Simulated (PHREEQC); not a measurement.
0.087 g of hydrous ferric oxide (600 m²/g; 0.2 weak and 0.005 strong sites per Fe, Dzombak-Morel constants, diffuse double layer) in 1 kg of water with 0.3 mol/kgw of an inert sodium salt and 0.012 mmol/kgw NaH2PO4 and 0.01 mmol/kgw CuCl2, at 25 °C; the pH is set by adding NaOH or the inert anion's acid. Oxygen alone is held at its pressure in air (log pO2 = -0.68). CO2 from the air is kept out. Precipitation was switched off in this run.

The numbers come from PHREEQC with the ion-association model, wateq4f.dat.

Problem. Predict P sorbed (%), Cu sorbed (%), surface charge σ (C/m²), surface potential ψ (mV) at pH = 6, 6.67, 8.67, 9.33, 12.

Solution. 
```tsv
pH	P sorbed (%)	Cu sorbed (%)	surface charge σ (C/m²)	surface potential ψ (mV)
6	99.9	90.1	0.141	78
6.67	99.8	99.1	0.082	55
8.67	58.0	99.6	-0.032	-24
9.33	16.1	99.3	-0.069	-48
12	0.0	45.0	-0.325	-118
```

Along this series the solution becomes supersaturated in solids that the run did not let form, among them Tenorite. Species that the database lacks are ignored. H3PO4, which wateq4f.dat lacks, is added to it with the constant of phreeqc.dat. The database has no phosphate complexes of Cu. The database's constant for dissolved Cu(OH)2 is higher than later reviews accept.
